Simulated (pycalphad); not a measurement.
# Phase fractions of Mg-11.99Cu-5.59Si (at.%)

Computed with pycalphad from the COST 507 light-alloy database (1999), at 1 atm. These are 1990s assessments: newer ones move some temperatures and phases. Amounts are mole fractions of atoms. Kinetics are ignored, which matters at the lower temperatures.

```csv
T (K),liquid,MG2SI,hcp,CUMG2
1000,1.000,-,-,-
950,0.984,0.016,-,-
900,0.940,0.060,-,-
850,0.906,0.094,-,-
800,0.880,0.120,-,-
750,-,0.168,0.473,0.359
700,-,0.168,0.473,0.359
650,-,0.168,0.473,0.360
600,-,0.168,0.473,0.360
550,-,0.168,0.473,0.360
500,-,0.168,0.473,0.360
450,-,0.168,0.473,0.360
400,-,0.168,0.473,0.360
350,-,0.168,0.473,0.360
```

Database names, with the compositions (at.%) that they take in these runs: MG2SI: Mg 67 Si 33; CUMG2: Mg 67 Cu 33.
